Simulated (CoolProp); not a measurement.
R1123 at 298.15 K and 1.38 MPa is throttled through a valve to 0.571 MPa with no heat exchange. Each further row changes one setting.

Model: reference Helmholtz-energy equation of state, Akasaka 2020, in CoolProp.

| case | temperature change (K) | final density (kg/m³) |
|---|---|---|
| as stated | -12.7 | 21.4 |
| outlet pressure 0.171 MPa | -19.1 | 6.19 |
| outlet pressure 0.742 MPa | -10.0 | 28.2 |
